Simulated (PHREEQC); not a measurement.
PHREEQC input (ion-association model, phreeqc.dat):

```
SOLUTION 1
  temp 25
  units mol/kgw
  pH 7 charge
  S(6) 0.2034
  Fe(2) 0.0034
  P 3.5e-05
  Na 0.400035
END
```

Output (species under 1e-10 mol/kgw left out):

```
Initial solution 1.

-----------------------------Solution composition------------------------------

	Elements           Molality       Moles

	Fe(2)             3.400e-03   3.400e-03
	Na                4.000e-01   4.000e-01
	P                 3.500e-05   3.500e-05
	S(6)              2.034e-01   2.034e-01

----------------------------Description of solution----------------------------

                                       pH  =   5.936      Charge balance
                                       pe  =   4.000
    Specific Conductance (µS/cm,  25°C)  = 25223
                        Density (g/cm³)  =   1.02243
                               Volume (L)  =   1.00635
                        Activity of water  =   0.991
                 Ionic strength (mol/kgw)  =   4.974e-01
                       Mass of water (kg)  =   1.000e+00
                 Total alkalinity (eq/kg)  =  -4.710e-17
                       Temperature (°C)  =  25.00
                  Electrical balance (eq)  =  -1.332e-15
 Percent error, 100*(Cat-|An|)/(Cat+|An|)  =  -0.00
                               Iterations  =   9
                                  Total H  = 1.110125e+02
                                  Total O  = 5.631996e+01

----------------------------Distribution of species----------------------------

                                               Log       Log       Log    mole V
   Species          Molality    Activity  Molality  Activity     Gamma  cm³/mol

   H+              1.517e-06   1.160e-06    -5.819    -5.936    -0.117      0.00
   OH-             1.366e-08   8.645e-09    -7.865    -8.063    -0.199     -2.93
   H2O             5.551e+01   9.906e-01     1.744    -0.004     0.000     18.07
Fe(2)         3.400e-03
   FeSO4           1.852e-03   2.077e-03    -2.732    -2.683     0.050     18.97
   Fe+2            1.542e-03   3.856e-04    -2.812    -3.414    -0.602    -20.87
   FeH2PO4+        4.691e-06   3.247e-06    -5.329    -5.489    -0.160     (0)
   FeHPO4          1.231e-06   1.380e-06    -5.910    -5.860     0.050     (0)
   FeOH+           1.528e-07   1.041e-07    -6.816    -6.982    -0.167     (0)
   FeHSO4+         2.160e-08   1.583e-08    -7.666    -7.800    -0.135     (0)
Na            4.000e-01
   Na+             3.456e-01   2.480e-01    -0.461    -0.606    -0.144     -0.63
   NaSO4-          5.439e-02   3.765e-02    -1.264    -1.424    -0.160     20.06
   NaHPO4-         6.284e-07   4.349e-07    -6.202    -6.362    -0.160     68.97
P             3.500e-05
   H2PO4-          2.427e-05   1.680e-05    -4.615    -4.775    -0.160     34.41
   FeH2PO4+        4.691e-06   3.247e-06    -5.329    -5.489    -0.160     (0)
   HPO4-2          4.174e-06   8.993e-07    -5.379    -6.046    -0.667      9.25
   FeHPO4          1.231e-06   1.380e-06    -5.910    -5.860     0.050     (0)
   NaHPO4-         6.284e-07   4.349e-07    -6.202    -6.362    -0.160     68.97
   H3PO4           2.559e-09   2.869e-09    -8.592    -8.542     0.050     47.41
S(6)          2.034e-01
   SO4-2           1.472e-01   3.029e-02    -0.832    -1.519    -0.687     17.06
   NaSO4-          5.439e-02   3.765e-02    -1.264    -1.424    -0.160     20.06
   FeSO4           1.852e-03   2.077e-03    -2.732    -2.683     0.050     18.97
   HSO4-           4.659e-06   3.415e-06    -5.332    -5.467    -0.135     40.87
   FeHSO4+         2.160e-08   1.583e-08    -7.666    -7.800    -0.135     (0)

------------------------------Saturation indices-------------------------------

  Phase               SI** log IAP   log K(298 K,   1 atm)

  H2(g)           -19.92    -23.02   -3.10  H2
  H2O(g)           -1.51     -0.00    1.50  H2O
  Melanterite      -2.75     -4.96   -2.21  FeSO4:7H2O
  O2(g)           -43.45    -46.35   -2.89  O2
  Vivianite         0.81    -35.19  -36.00  Fe3(PO4)2:8H2O

**For a gas, SI = log10(fugacity). Fugacity = pressure * phi / 1 atm.
  For ideal gases, phi = 1.
```

This is a speciation only: nothing precipitates in the calculation. Saturation is exceeded, for instance for Vivianite; the values hold only as long as no solid forms. Complexes and solids missing from the database can't appear. Rows of some solids may be left out of the saturation table. The pe isn't typed and stays at its default of 4, so the indices of metals, sulfur and redox gases mean little.
